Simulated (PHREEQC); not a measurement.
Model water analysis in mmol/kgw, 25 °C, pH 7.29: Na 129; K 42.3; Ca 18.7; Mg 20.9; Cl 199; S(6) 23.3; Alkalinity (meq/kgw) 0.0172; Sr 0.0513.

Valence states are taken as typed.

The numbers come from PHREEQC with the Pitzer model, pitzer.dat.

Each row changes one thing in this solution. This is a speciation only: nothing precipitates in the calculation.

```json
[
 {"case": "as made", "CO2 (mol/kgw)": "1.30e-6", "MgOH+ (mol/kgw)": "1.92e-7", "CO3-2 (mol/kgw)": "6.69e-8", "MgCO3 (mol/kgw)": "4.98e-8", "HSO4- (mol/kgw)": "2.44e-8", "SI of Gypsum (CaSO4:2H2O)": "-0.21", "SI of Celestite (SrSO4)": "-0.70"},
 {"case": "pH from 7.29 to 6.79 at the same alkalinity", "CO2 (mol/kgw)": "4.27e-6", "MgOH+ (mol/kgw)": "6.08e-8", "CO3-2 (mol/kgw)": "2.20e-8", "MgCO3 (mol/kgw)": "1.64e-8", "HSO4- (mol/kgw)": "7.73e-8", "SI of Gypsum (CaSO4:2H2O)": "-0.21", "SI of Celestite (SrSO4)": "-0.70"},
 {"case": "temperature from 25 to 30 °C at the same typed pH", "CO2 (mol/kgw)": "1.20e-6", "MgOH+ (mol/kgw)": "2.92e-7", "CO3-2 (mol/kgw)": "7.27e-8", "MgCO3 (mol/kgw)": "5.66e-8", "HSO4- (mol/kgw)": "2.79e-8", "SI of Gypsum (CaSO4:2H2O)": "-0.22", "SI of Celestite (SrSO4)": "-0.69"},
 {"case": "S(6) from 23.3 to 11.7 mmol/kgw", "CO2 (mol/kgw)": "1.32e-6", "MgOH+ (mol/kgw)": "1.96e-7", "CO3-2 (mol/kgw)": "6.61e-8", "MgCO3 (mol/kgw)": "5.31e-8", "HSO4- (mol/kgw)": "1.23e-8", "SI of Gypsum (CaSO4:2H2O)": "-0.47", "SI of Celestite (SrSO4)": "-0.96"}
]
```

Species that the database lacks are ignored.
